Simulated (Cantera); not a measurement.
CH3OH + NH3 (carbon deposition, reforming and gasification)

A closed system holds: 1 mol CH3OH, 1.1 mol NH3, at 1450 K and 1000 Pa.

Cantera equilibrium calculation (NASA polynomials, part measured and part estimated; ideal gas, pure solids and liquids). Candidate condensed phases: C, C6H6, C7H8, C8H18, H2O; 136 gas species. Kinetics and transport are ignored.

| Property | Value |
|---|---|
| x(H2) | 0.702 |
| x(CO) | 0.192 |
| x(N2) | 0.106 |
| x(H) | 7.92e-5 |
| x(HCN) | 2.61e-5 |
| x(H2O) | 2.58e-5 |
| x(CO2) | 2.97e-6 |
| x(CH4) | 2.12e-6 |
| gas amount | 5.200 mol |
| log10 activity of C(graphite) (absent) | -0.88 |
